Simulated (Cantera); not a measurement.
A perfectly stirred reactor is fed with C₂H₄ : O₂ : N₂ = 1 : 3.9 : 14.6 (molar parts), at 12.8 atm; it is adiabatic with a 425 K inlet, and is followed from long to short residence time, starting on the burning branch (τ in s: 0.11, 0.046, 0.02, 0.0083, 0.0035, 0.0015, 0.00062, 0.00026, 0.00011, 4.6e-05, 2e-05).

Computed with Cantera and GRI-Mech 3.0 (53 species, 325 reactions). GRI-Mech 3.0 was tuned for natural gas; its chemistry of ethylene as a main component is partial and can be far from experiment. The pressure lies above the range GRI-Mech 3.0 was tuned for (to about 10 atm).

x: mole fraction; the columns are a selection and need not sum to one.

| τ (s) | T (K) | x C₂H₄ | x O₂ | x C₂H₂ | x HCN | x HO₂ |
|---|---|---|---|---|---|---|
| 0.11 | 2224 | 2.46e-7 | 0.0444 | 2.82e-7 | 3.92e-8 | 3.84e-6 |
| 0.046 | 2226 | 5.75e-7 | 0.0450 | 6.48e-7 | 6.35e-8 | 3.94e-6 |
| 0.020 | 2227 | 1.28e-6 | 0.0454 | 1.41e-6 | 9.01e-8 | 4.07e-6 |
| 0.0083 | 2226 | 2.94e-6 | 0.0458 | 3.10e-6 | 1.20e-7 | 4.30e-6 |
| 0.0035 | 2223 | ___ | 0.0462 | ___ | ___ | ___ |
| 0.0015 | 2215 | 1.29e-5 | 0.0466 | 1.10e-5 | 1.93e-7 | 5.78e-6 |
| 0.00062 | 2200 | 2.52e-5 | 0.0473 | 1.78e-5 | 2.44e-7 | 8.00e-6 |
| 0.00026 | 2174 | ___ | 0.0485 | ___ | ___ | ___ |
| 0.00011 | 2135 | 8.51e-5 | 0.0505 | 3.79e-5 | 3.73e-7 | 2.10e-5 |
| 4.6e-5 | 2075 | 0.000163 | 0.0538 | 5.61e-5 | 4.86e-7 | 3.78e-5 |
| 2.0e-5 | 1986 | 0.000339 | 0.0593 | 8.92e-5 | 6.59e-7 | 7.16e-5 |

Task: Complete the blanks.

Result: 
- 0.0035, x C₂H₄: 6.40e-6
- 0.0035, x C₂H₂: 6.22e-6
- 0.0035, x HCN: 1.53e-7
- 0.0035, x HO₂: 4.77e-6
- 0.00026, x C₂H₄: 4.66e-5
- 0.00026, x C₂H₂: 2.63e-5
- 0.00026, x HCN: 3.02e-7
- 0.00026, x HO₂: 1.24e-5
